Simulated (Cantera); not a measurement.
A Cantera script and what it prints.

```python
import numpy as np
import cantera as ct

gas_names = """
    C CN CO CO2 C2 CCN CNC C2N2 C2O C3 C3O2 C4 C4N2 C5 N NCO NO NO2 NO3 N2 N2O O O2 O3
""".split()
cond_names = """
    C(gr)
""".split()


def load(file, names, dense=False):
    # The tables refer to 1 bar. Condensed volumes are neglected.
    table = {s.name: s for s in ct.Species.list_from_file(file)}
    out = []
    for n in names:
        d = dict(table[n].input_data)
        d["thermo"] = dict(d["thermo"], **{"reference-pressure": 1e5})
        if dense:
            d["equation-of-state"] = {"model": "constant-volume", "density": "1e6 g/cm^3"}
        out.append(ct.Species.from_dict(d))
    return out


gas = ct.Solution(thermo="ideal-gas", species=load("nasa_gas.yaml", gas_names))
cond = {s.name: ct.Solution(thermo="fixed-stoichiometry", species=[s], name=s.name)
        for s in load("nasa_condensed.yaml", cond_names, dense=True)}
atoms = {
    'C': {'C': 1},
    'CO2': {'C': 1, 'O': 2},
    'N2': {'N': 2},
}
top_T = {'C(gr)': 4500}  # K; cautious upper limits of use, not melting points


def equilibrate(T, P, feed):
    n = {}
    for name, mol in feed.items():
        for a, k in atoms[name].items():
            n[a] = n.get(a, 0.0) + k * mol
    gas.TPX = T, P, n
    mass = sum(n.values()) * gas.mean_molecular_weight
    gas.equilibrate("TP")
    valid = [c for c in cond.values() if c.min_temp <= T <= top_T.get(c.name, c.max_temp)]
    mix = ct.Mixture([(gas, mass / gas.mean_molecular_weight)] + [(c, 0.0) for c in valid])
    mix.T, mix.P = T, P
    mix.equilibrate("TP", solver="vcs", rtol=1e-11, max_steps=5000)
    return mix


results = []
feed = {'C': 1, 'CO2': 3.3, 'N2': 5.6}  # mol
P = 13332.2  # Pa
for T in [1598, 1698, 1798, 1898, 1998, 2098, 2198, 2298, 2398, 2498, 2598, 2698]:
    mix = equilibrate(T, P, feed)
    results.append((T, P, feed, dict(zip(mix.species_names, mix.species_moles))))

top = {s: max(r[3][s] / sum(r[3][g] for g in gas_names) for r in results) for s in gas_names}
cols = sorted((s for s in top if top[s] > 1e-06), key=lambda s: -top[s])[:5]
seen = [c for c in cond_names if any(r[3].get(c, 0) > 1e-12 for r in results)]
print("log10 of partial pressures in bar; condensed amounts in mol")
print(f"{'T/K':>10s}" + "".join(f"{s[:9]:>10s}" for s in cols + seen))
for T, P, feed, n in results:
    ng = sum(n[g] for g in gas_names)
    print(f"{T:10.4g}" + "".join(f"{np.log10(max(n[s] / ng * P / 1e5, 1e-99)):10.3f}" for s in cols)
          + "".join(f"{n.get(c, 0):10.4g}" for c in seen))
```

Output:

```
log10 of partial pressures in bar; condensed amounts in mol
       T/K        N2        CO       CO2        O2         O
      1598    -1.123    -1.570    -1.509    -9.302    -9.500
      1698    -1.123    -1.570    -1.509    -8.225    -8.472
      1798    -1.123    -1.570    -1.509    -7.270    -7.558
      1898    -1.123    -1.570    -1.509    -6.417    -6.741
      1998    -1.123    -1.570    -1.509    -5.651    -6.007
      2098    -1.123    -1.569    -1.510    -4.961    -5.344
      2198    -1.123    -1.567    -1.512    -4.341    -4.744
      2298    -1.124    -1.562    -1.517    -3.790    -4.204
      2398    -1.126    -1.550    -1.532    -3.321    -3.727
      2498    -1.130    -1.526    -1.564    -2.951    -3.319
      2598    -1.137    -1.492    -1.617    -2.684    -2.979
      2698    -1.145    -1.453    -1.694    -2.505    -2.699
```

Cantera equilibrium calculation (NASA polynomials, part measured and part estimated; ideal gas, pure solids and liquids).
